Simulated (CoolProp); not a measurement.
A single-stage vapour-compression cycle with the fluid: evaporating at 294.15 K (dew point), condensing at 348.15 K (bubble point), superheat 8 K, subcooling 5 K, compressor efficiency 0.85, no pressure losses. The same conditions are run with several fluids, on thermodynamics alone (safety and materials aside).

The numbers come from the reference Helmholtz-energy equation of state of each fluid (R1234ze(E): Thol 2016; propylene: Lemmon 2013; R21: Platzer 1990; R227EA: Lemmon 2016; diethyl ether: Thol 2014; R245ca: Zhou 2016) in CoolProp. The equations of Platzer and Polt are older, rougher fits.

### Question
Rank R1234ze(E), propylene, R21, R227EA, diethyl ether, R245ca by cooling COP, highest first.

### Answer
R21 (3.94), diethyl ether (3.79), R245ca (3.73), R1234ze(E) (3.30), propylene (3.07), R227EA (2.89)

| fluid | pressure ratio | discharge temperature (K) | refrigerating effect (kJ/kg) | volumetric capacity (kJ/m³) |
|---|---|---|---|---|
| R1234ze(E) | 4.08 | 356.8 | 105 | 2360 |
| propylene | 3.25 | 369.9 | 213 | 4450 |
| R21 | 4.80 | 385.7 | 184 | 1250 |
| R227EA | 4.15 | 348.2 | 59.1 | 1810 |
| diethyl ether | 5.77 | 349.6 | 265 | 493 |
| R245ca | 5.84 | 350.3 | 144 | 681 |

The compression ends wet for: R227EA.
